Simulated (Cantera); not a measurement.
Predominance diagram of Mg at 1302 °C against the partial pressures of O₂ and F₂ (log10, bar). Cantera with NASA thermochemical tables; ideal gases at 1 bar, condensed phases pure. Candidates: Mg(l), MgF₂(l), MgO(s). Only these pure phases compete in this equilibrium. Not in the tables: oxide halides.

Question: Which phase is stable at these pairs, and which metal-bearing vapour leads over it? (0, -12.8); (-1.9, -7.2); (-5.7, -21); (-10.5, -15.5); (0, -10); (-11.4, -21); (-1.9, -1.8)

Answer: 
| log p(O₂) | log p(F₂) | phase | chief vapour | log p (bar) |
|---|---|---|---|---|
| 0 | -12.8 | MgF₂(l) | MgF₂ | -3.7 |
| -1.9 | -7.2 | MgF₂(l) | MgF₂ | -3.7 |
| -5.7 | -21 | MgO(s) | MgF₂ | -7.7 |
| -10.5 | -15.5 | MgF₂(l) | MgF₂ | -3.7 |
| 0 | -10 | MgF₂(l) | MgF₂ | -3.7 |
| -11.4 | -21 | MgO(s) | MgF₂ | -4.9 |
| -1.9 | -1.8 | MgF₂(l) | MgF₂ | -3.7 |
